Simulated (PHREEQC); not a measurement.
PHREEQC input (ion-association model, wateq4f.dat):

```
SOLUTION 1
  temp 25
  units mol/kgw
  pH 7 charge
  N(5) 0.5456
  Pb 0.27
  Cl 0.021
  Na 0.021
  Cu(2) 0.0028
END
```

Output (species under 1e-10 mol/kgw left out):

```
Initial solution 1.

-----------------------------Solution composition------------------------------

	Elements           Molality       Moles

	Cl                2.100e-02   2.100e-02
	Cu(2)             2.800e-03   2.800e-03
	N(5)              5.456e-01   5.456e-01
	Na                2.100e-02   2.100e-02
	Pb                2.700e-01   2.700e-01

----------------------------Description of solution----------------------------

                                       pH  =   4.117      Charge balance
                                       pe  =   4.000
                        Activity of water  =   0.988
                 Ionic strength (mol/kgw)  =   5.148e-01
                       Mass of water (kg)  =   1.000e+00
                 Total alkalinity (eq/kg)  =  -1.377e-15
                       Temperature (°C)  =  25.00
                  Electrical balance (eq)  =   3.885e-14
 Percent error, 100*(Cat-|An|)/(Cat+|An|)  =   0.00
                               Iterations  =  11
                                  Total H  = 1.110126e+02
                                  Total O  = 5.714312e+01

----------------------------Distribution of species----------------------------

                                               Log       Log       Log    mole V
   Species          Molality    Activity  Molality  Activity     Gamma  cm³/mol

   H+              9.995e-05   7.630e-05    -4.000    -4.117    -0.117      0.00
   OH-             2.057e-10   1.296e-10    -9.687    -9.887    -0.201     (0)
   H2O             5.551e+01   9.881e-01     1.744    -0.005     0.000     18.07
Cl            2.100e-02
   PbCl+           1.085e-02   7.962e-03    -1.965    -2.099    -0.134     (0)
   Cl-             9.989e-03   6.408e-03    -2.000    -2.193    -0.193     (0)
   PbCl2           7.182e-05   8.086e-05    -4.144    -4.092     0.051     (0)
   CuCl+           1.832e-05   1.188e-05    -4.737    -4.925    -0.188     (0)
   PbCl3-          5.607e-07   4.116e-07    -6.251    -6.386    -0.134     (0)
   CuCl2           3.630e-08   4.087e-08    -7.440    -7.389     0.051     (0)
   PbCl4-2         4.349e-09   1.262e-09    -8.362    -8.899    -0.537     (0)
Cu(2)         2.800e-03
   Cu+2            2.781e-03   6.886e-04    -2.556    -3.162    -0.606     (0)
   CuCl+           1.832e-05   1.188e-05    -4.737    -4.925    -0.188     (0)
   CuOH+           1.376e-07   8.917e-08    -6.861    -7.050    -0.188     (0)
   CuCl2           3.630e-08   4.087e-08    -7.440    -7.389     0.051     (0)
   Cu2(OH)2+2      1.199e-08   3.479e-09    -7.921    -8.459    -0.537     (0)
   Cu(OH)2         2.143e-09   2.413e-09    -8.669    -8.618     0.051     (0)
N(5)          5.456e-01
   NO3-            3.942e-01   2.407e-01    -0.404    -0.619    -0.214     (0)
   PbNO3+          1.514e-01   1.111e-01    -0.820    -0.954    -0.134     (0)
Na            2.100e-02
   Na+             2.100e-02   1.488e-02    -1.678    -1.828    -0.150     (0)
Pb            2.700e-01
   PbNO3+          1.514e-01   1.111e-01    -0.820    -0.954    -0.134     (0)
   Pb+2            1.075e-01   3.121e-02    -0.968    -1.506    -0.537     (0)
   PbCl+           1.085e-02   7.962e-03    -1.965    -2.099    -0.134     (0)
   Pb2OH+3         8.905e-05   5.507e-06    -4.050    -5.259    -1.209     (0)
   PbCl2           7.182e-05   8.086e-05    -4.144    -4.092     0.051     (0)
   PbOH+           1.074e-05   7.881e-06    -4.969    -5.103    -0.134     (0)
   PbCl3-          5.607e-07   4.116e-07    -6.251    -6.386    -0.134     (0)
   PbCl4-2         4.349e-09   1.262e-09    -8.362    -8.899    -0.537     (0)

------------------------------Saturation indices-------------------------------

  Phase               SI** log IAP   log K(298 K,   1 atm)

  Atacamite        -3.52      3.82    7.34  Cu2(OH)3Cl
  Cotunnite        -1.12     -5.89   -4.77  PbCl2
  Cu(OH)2          -3.58      5.06    8.64  Cu(OH)2
  Cu2(OH)3NO3      -3.85      5.39    9.24  Cu2(OH)3NO3
  H2(g)           -16.23    -19.38   -3.15  H2
  H2O(g)           -1.52     -0.01    1.51  H2O
  Halite           -5.60     -4.02    1.58  NaCl
  Litharge         -6.00      6.72   12.72  PbO
  Massicot         -6.19      6.72   12.91  PbO
  Melanothallite  -11.28     -7.55    3.73  CuCl2
  Minium          -37.29     36.40   73.69  Pb3O4
  O2(g)           -50.73    -53.62   -2.89  O2
  Pb(OH)2          -1.43      6.72    8.15  Pb(OH)2
  Pb2O(OH)2       -12.76     13.44   26.20  PbO:Pb(OH)2
  Pb2O3           -31.36     29.68   61.04  Pb2O3
  PbMetal         -13.78     -9.51    4.27  Pb
  PbO:0.3H2O       -6.26      6.72   12.98  PbO:0.33H2O
  Plattnerite     -26.35     22.95   49.30  PbO2
  Tenorite         -2.55      5.07    7.62  CuO

**For a gas, SI = log10(fugacity). Fugacity = pressure * phi / 1 atm.
  For ideal gases, phi = 1.
```

No solid was allowed to form. Rows of some solids may be left out of the saturation table. The pe isn't typed and stays at its default of 4, so the indices of metals, sulfur and redox gases mean little.
